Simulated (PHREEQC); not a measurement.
PHREEQC input (ion-association model, wateq4f.dat):

```
SOLUTION 1
  temp 20
  units mol/kgw
  pH 7 charge
  As(5) 0.00077
  S(6) 0.0043
  Cl 0.102
  Ca 0.051
END
```

Output (species under 1e-12 mol/kgw left out):

```
Initial solution 1.

-----------------------------Solution composition------------------------------

	Elements           Molality       Moles

	As(5)             7.700e-04   7.700e-04
	Ca                5.100e-02   5.100e-02
	Cl                1.020e-01   1.020e-01
	S(6)              4.300e-03   4.300e-03

----------------------------Description of solution----------------------------

                                       pH  =   2.167      Charge balance
                                       pe  =   4.000
                        Activity of water  =   0.997
                 Ionic strength (mol/kgw)  =   1.575e-01
                       Mass of water (kg)  =   1.000e+00
                 Total alkalinity (eq/kg)  =  -9.370e-03
                       Temperature (°C)  =  20.00
                  Electrical balance (eq)  =  -1.816e-14
 Percent error, 100*(Cat-|An|)/(Cat+|An|)  =  -0.00
                               Iterations  =   9
                                  Total H  = 1.110233e+02
                                  Total O  = 5.552650e+01

----------------------------Distribution of species----------------------------

                                               Log       Log       Log    mole V
   Species          Molality    Activity  Molality  Activity     Gamma  cm³/mol

   H+              8.423e-03   6.808e-03    -2.075    -2.167    -0.092      0.00
   OH-             1.366e-12   9.945e-13   -11.864   -12.002    -0.138     (0)
   H2O             5.551e+01   9.972e-01     1.744    -0.001     0.000     18.05
As(5)         7.700e-04
   H2AsO4-         3.955e-04   3.001e-04    -3.403    -3.523    -0.120     (0)
   H3AsO4          3.745e-04   3.883e-04    -3.427    -3.411     0.016     (0)
   HAsO4-2         8.993e-09   2.983e-09    -8.046    -8.525    -0.479     (0)
Ca            5.100e-02
   Ca+2            4.904e-02   1.698e-02    -1.309    -1.770    -0.461     (0)
   CaSO4           1.866e-03   1.934e-03    -2.729    -2.713     0.016     (0)
   CaHSO4+         9.580e-05   7.271e-05    -4.019    -4.138    -0.120     (0)
Cl            1.020e-01
   Cl-             1.020e-01   7.465e-02    -0.991    -1.127    -0.136     (0)
S(6)          4.300e-03
   CaSO4           1.866e-03   1.934e-03    -2.729    -2.713     0.016     (0)
   SO4-2           1.862e-03   5.987e-04    -2.730    -3.223    -0.493     (0)
   HSO4-           4.766e-04   3.561e-04    -3.322    -3.448    -0.127     (0)
   CaHSO4+         9.580e-05   7.271e-05    -4.019    -4.138    -0.120     (0)

------------------------------Saturation indices-------------------------------

  Phase               SI** log IAP   log K(293 K,   1 atm)

  As2O5(cr)       -15.14     -6.82    8.32  As2O5
  Ca3(AsO4)2:4w   -22.54    -41.44  -18.91  Ca3(AsO4)2:4H2O
  Gypsum           -0.41     -5.00   -4.58  CaSO4:2H2O
  H2(g)           -12.33    -15.46   -3.13  H2
  H2O(g)           -1.64     -0.00    1.64  H2O
  O2(g)           -60.25    -63.10   -2.85  O2
  Portlandite     -20.63      2.56   23.19  Ca(OH)2

**For a gas, SI = log10(fugacity). Fugacity = pressure * phi / 1 atm.
  For ideal gases, phi = 1.
```

This is a speciation only: nothing precipitates in the calculation. Complexes and solids missing from the database can't appear. The database has no arsenate complexes of Ca. Rows of some solids may be left out of the saturation table. The pe isn't typed and stays at its default of 4, so the indices of metals, sulfur and redox gases mean little.
